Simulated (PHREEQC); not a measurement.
Part of a PHREEQC output (ion-association model, phreeqc.dat) (species under 1e-09 mol/kgw left out):

```
Initial solution 1.

-----------------------------Solution composition------------------------------

	Elements           Molality       Moles

	Cl                1.400e-01   1.400e-01
	Cu(2)             2.100e-03   2.100e-03
	Na                1.320e-04   1.320e-04
	S(6)              2.166e-03   2.166e-03

----------------------------Description of solution----------------------------

                                       pH  =   0.962      Charge balance
                                       pe  =   4.000
    Specific Conductance (µS/cm,  85°C)  = 124813
                        Density (g/cm³)  =   0.97152
                               Volume (L)  =   1.03492
                        Activity of water  =   0.995
                 Ionic strength (mol/kgw)  =   1.419e-01
                       Mass of water (kg)  =   1.000e+00
                 Total alkalinity (eq/kg)  =  -1.400e-01
                       Temperature (°C)  =  85.00
                  Electrical balance (eq)  =  -1.314e-12
 Percent error, 100*(Cat-|An|)/(Cat+|An|)  =  -0.00
                               Iterations  =   9
                                  Total H  = 1.111524e+02
                                  Total O  = 5.551488e+01

----------------------------Distribution of species----------------------------

                                               Log       Log       Log    mole V
   Species          Molality    Activity  Molality  Activity     Gamma  cm³/mol

   H+              1.379e-01   1.092e-01    -0.860    -0.962    -0.101      0.00
   H2O             5.551e+01   9.952e-01     1.744    -0.002     0.000     18.60
Cl            1.400e-01
   Cl-             1.387e-01   9.901e-02    -0.858    -1.004    -0.146     17.67
   CuCl+           1.172e-03   8.411e-04    -2.931    -3.075    -0.144     -6.97
   CuCl2           7.428e-05   7.675e-05    -4.129    -4.115     0.014     68.41
   CuCl3-          9.103e-08   6.533e-08    -7.041    -7.185    -0.144     (0)
Cu(2)         2.100e-03
   CuCl+           1.172e-03   8.411e-04    -2.931    -3.075    -0.144     -6.97
   Cu+2            8.512e-04   2.735e-04    -3.070    -3.563    -0.493    -27.31
   CuCl2           7.428e-05   7.675e-05    -4.129    -4.115     0.014     68.41
   CuSO4           2.300e-06   2.376e-06    -5.638    -5.624     0.014     17.11
   CuCl3-          9.103e-08   6.533e-08    -7.041    -7.185    -0.144     (0)
Na            1.320e-04
   Na+             1.320e-04   9.750e-05    -3.880    -4.011    -0.131      0.59
   NaSO4-          2.719e-08   2.021e-08    -7.566    -7.694    -0.129     12.14
S(6)          2.166e-03
   HSO4-           2.060e-03   1.515e-03    -2.686    -2.820    -0.134     41.73
   SO4-2           1.038e-04   3.013e-05    -3.984    -4.521    -0.537     16.86
   CuSO4           2.300e-06   2.376e-06    -5.638    -5.624     0.014     17.11
   NaSO4-          2.719e-08   2.021e-08    -7.566    -7.694    -0.129     12.14

------------------------------Saturation indices-------------------------------

  Phase               SI** log IAP   log K(358 K,   1 atm)

  H2(g)           -10.17    -13.29   -3.12  H2
  H2O(g)           -0.25     -0.00    0.25  H2O
  Halite           -6.63     -5.02    1.61  NaCl
  O2(g)           -46.58    -49.69   -3.11  O2

**For a gas, SI = log10(fugacity). Fugacity = pressure * phi / 1 atm.
  For ideal gases, phi = 1.
```

Task: What share of the Cu does its main species hold, and what mean charge does dissolved Cu carry?

Result: CuCl+ holds 56 % of the Cu; over all its species the charge per Cu is 1.37.

This is a speciation only: nothing precipitates in the calculation. Constants without temperature data keep their 25 °C values here. Rows of some solids may be left out of the saturation table. The pe isn't typed and stays at its default of 4, so the indices of metals, sulfur and redox gases mean little. Solids whose constants lack an enthalpy keep their 25 °C log K in the table.
